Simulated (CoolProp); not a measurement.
The fluid at 293.15 K and 0.161 MPa is compressed adiabatically to 1.11 MPa with isentropic efficiency 1. The same conditions are run with several fluids, on thermodynamics alone (safety and materials aside).

Computed with CoolProp (reference Helmholtz-energy equation of state of each fluid (c-C4F8 (RC318): Platzer 1990; CH2F2 (R32): Tillner-Roth 1997; CF3OCH3 (HFE-143m): Akasaka 2012; isobutane: Bücker 2006; R22: Kamei 1995)). The equations of Platzer and Polt are older, rougher fits.

Rank c-C4F8 (RC318), CH2F2 (R32), CF3OCH3 (HFE-143m), isobutane, R22 by work (kJ/kg), highest first.

CH2F2 (R32) (106), isobutane (79.5), R22 (60.3), CF3OCH3 (HFE-143m) (47.3), c-C4F8 (RC318) (21.4)

```
fluid               final temperature (K)                       final phase  final density (kg/m³)
------------------  ---------------------  --------------------------------  ---------------------
c-C4F8 (RC318)                      344.8  two-phase, vapour fraction 0.877                    118
CH2F2 (R32)                         415.8                               gas                   17.4
CF3OCH3 (HFE-143m)                  355.7                               gas                   44.4
isobutane                           352.9                               gas                   27.4
R22                                 388.6                               gas                   31.8
```
